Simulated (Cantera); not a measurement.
Standard-state values (1 bar) from the NASA 1993 polynomials, evaluated with Cantera. Values are per mole of reaction as written; species without (g) are pure solids or liquids, kept so even where they would boil at 1 bar.

SiC + 3 SiH₂Cl₂(g) + 3 CH₂Cl₂(g) → 4 SiHCl₃(g) + 2 C₂H₄(g)

```tsv
T (K)	ΔH° (kJ)	ΔS° (J/K)	ΔG° (kJ)	log10 K
300	-559.0	5.5	-560.6	97.62
1250	-557.4	12.2	-572.6	23.93
1450	___	___	___	___
1650	-559.8	10.5	-577.2	18.27
1850	___	___	___	___
2050	___	___	___	___
2250	-563.9	8.4	-582.8	13.53
2450	___	___	___	___
```

Question: Some entries are withheld; supply them.

Answer: 
- 1450, ΔH° (kJ): -558.6
- 1450, ΔS° (J/K): 11.3
- 1450, ΔG° (kJ): -575.0
- 1450, log10 K: 20.71
- 1850, ΔH° (kJ): -561.1
- 1850, ΔS° (J/K): 9.8
- 1850, ΔG° (kJ): -579.2
- 1850, log10 K: 16.35
- 2050, ΔH° (kJ): -562.5
- 2050, ΔS° (J/K): 9.1
- 2050, ΔG° (kJ): -581.1
- 2050, log10 K: 14.81
- 2450, ΔH° (kJ): -565.4
- 2450, ΔS° (J/K): 7.8
- 2450, ΔG° (kJ): -584.4
- 2450, log10 K: 12.46
